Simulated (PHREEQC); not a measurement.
Predominance of As at 25 °C: total As 9e-06 mol/kgw, in an inert sodium salt; pH is set by adding NaOH or an inert acid, and the ionic strength runs from 0.10 to 0.24 mol/kgw over the map. No CO2 enters from the air. The second axis is pe, inside the stability field of water, with full redox equilibrium. Only these solids could form: Arsenolite, As_native.  Each point names the form that holds most of the As.

Model: ion-association model, wateq4f.dat, run in PHREEQC.

Problem. Which form predominates at each of these points? (1) pH 1, pe 13 (Eh 0.77 V); (2) pH 4, pe 14 (Eh 0.83 V); (3) pH 13, pe -1 (Eh -0.06 V); (4) pH 1, pe 10 (Eh 0.59 V); (5) pH 5, pe 11 (Eh 0.65 V); (6) pH 2, pe 4 (Eh 0.24 V).

Solution. (1) H3AsO4 (aq); (2) H2AsO4-; (3) AsO4-3; (4) H3AsO4 (aq); (5) H2AsO4-; (6) H3AsO3 (aq).

Phases and species missing from the database can't appear, and slow reactions may keep a real system off this map.
